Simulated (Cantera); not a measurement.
Feed: 1 mol SiC, 4.8 mol CO₂, 760 mol N₂, equilibrated at 0.100 bar.

These are equilibrium values from Cantera (NASA tables, ideal gas, pure condensed phases), not measurements of a reactor. Candidate condensed phases: C, Si, SiC, SiO₂, Si₂N₂O, Si₃N₄; 34 gas species. The tables hold silica as quartz up to 1696 K and as liquid above; real silica turns to tridymite and cristobalite and melts near 1996 K. Equilibrium is a limit: real reactors are often held back by kinetics, nucleation or transport. All values below are at 1452 °C.

Base state: N₂ 0.992, CO 0.00522, CO₂ 0.00235 (mole fractions); condensed: SiO₂(condensed).

**Question.** What changes in the equilibrium state with this change: pressure from 0.100 bar to 0.000170 bar?

**Answer.** 
```tsv
species	before	after
N₂	0.992	0.991
CO	0.00522	0.00430
CO₂	0.00235	0.00327
SiO	2.99e-6	0.00104
O₂	1.70e-8	2.85e-5
O	2.39e-8	2.38e-5
NO	1.02e-6	4.16e-5
SiO₂(condensed), mol	0.998	0.196
```

**Question.** What changes in the equilibrium state with this change: CO₂ from 4.8 to 0.054 mol?

**Answer.** 
```
species                before     after
--------------------  -------  --------
N₂                      0.992     1.000
CO                    0.00522  0.000128
SiO                   2.99e-6   1.42e-5
CO₂                   0.00235     <1e-9
SiO₂(condensed), mol    0.998         0
SiC(s), mol                 0     0.957
Si₃N₄(s), mol               0    0.0105
```
Mutual solubility and eutectic melting of coexisting phases are not modelled.

**Question.** What changes in the equilibrium state with this change: SiC replaced by Si?

**Answer.** 
```csv
species,before,after
N₂,0.992,0.994
CO₂,0.00235,0.00366
CO,0.00522,0.00262
"SiO₂(condensed), mol",0.998,0.999
```
